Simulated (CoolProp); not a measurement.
A single-stage vapour-compression cycle with the fluid: evaporating at 288.15 K (dew point), condensing at 343.15 K (bubble point), superheat 2 K, subcooling 5 K, compressor efficiency 0.7, no pressure losses. The same conditions are run with several fluids, on thermodynamics alone (safety and materials aside).

Values from CoolProp's reference Helmholtz-energy equation of state of each fluid (R227EA: Lemmon 2016; R1234ze(Z): Akasaka 2019; isobutane: Bücker 2006; R1234ze(E): Thol 2016; R245ca: Zhou 2016; R21: Platzer 1990). The equations of Platzer and Polt are older, rougher fits.

**Question.** Rank R227EA, R1234ze(Z), isobutane, R1234ze(E), R245ca, R21 by cooling COP, highest first.

**Answer.** R21 (3.13), R1234ze(Z) (2.96), R245ca (2.93), isobutane (2.75), R1234ze(E) (2.61), R227EA (2.26)

| fluid | pressure ratio | discharge temperature (K) | refrigerating effect (kJ/kg) | volumetric capacity (kJ/m³) |
|---|---|---|---|---|
| R227EA | 4.50 | 343.2 | 56.8 | 1490 |
| R1234ze(Z) | 5.42 | 358.3 | 148 | 916 |
| isobutane | 4.20 | 347.8 | 216 | 1460 |
| R1234ze(E) | 4.42 | 352.1 | 104 | 1980 |
| R245ca | 6.52 | 348.4 | 141 | 541 |
| R21 | 5.27 | 390.9 | 183 | 1040 |

The compression ends wet for: R227EA.
